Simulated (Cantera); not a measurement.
Charge: 1 mol Si, 3.6 mol Br2, equilibrated at 1523.15 K and 7.30 mbar.

Equilibrium computed with Cantera from the NASA thermochemical tables; the gas is ideal and each condensed phase is pure. Candidate condensed phases: Br2, Si; 9 gas species. The tables' values for SiBr3 are old estimates; treat these amounts as uncertain. The numbers say what is thermodynamically allowed, not how fast it happens.

Base state: Br 0.727, SiBr4 0.220, Br2 0.0338, SiBr3 0.0106, SiBr2 0.00900 (mole fractions); condensed: gas only.

Problem. What changes in the equilibrium state with this change: pressure from 7.30 mbar to 0.133 bar?

Solution. 
```tsv
species	before	after
Br	0.727	0.458
SiBr4	0.220	0.295
Br2	0.0338	0.246
SiBr3	0.0106	0.00124
SiBr2	0.00900	9.12e-5
```
